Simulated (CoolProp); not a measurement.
R1234yf at 293.15 K and 3.31 MPa flows at 0.22 m/s in a round tube of 10 mm bore and 15 µm roughness, fully developed (64/Re and Nu = 3.66 if laminar; Colebrook and Gnielinski if turbulent). Each further row changes one setting.

Model: reference Helmholtz-energy equation of state, Lemmon 2022, in CoolProp.

```tsv
case	Reynolds number	Darcy friction factor	pressure drop (Pa/m)	heat-transfer coefficient (W/(m² K))	mass flow (kg/h)
as stated	15000	0.0305	?	605	70.1
velocity 0.44 m/s	30000	0.0271	295	?	140
diameter 20 mm	30000	?	?	?	?
```

Task: Complete the blanks.

Result: 
- as stated, pressure drop (Pa/m): 83.0
- velocity 0.44 m/s, heat-transfer coefficient (W/(m² K)): 1150
- diameter 20 mm, Darcy friction factor: 0.0254
- diameter 20 mm, pressure drop (Pa/m): 34.6
- diameter 20 mm, heat-transfer coefficient (W/(m² K)): 546
- diameter 20 mm, mass flow (kg/h): 280

Viscosity comes from a separate model (Bell 2016), an estimate that may be off by 10 % or more. Thermal conductivity comes from a separate model (Perkins 2011).
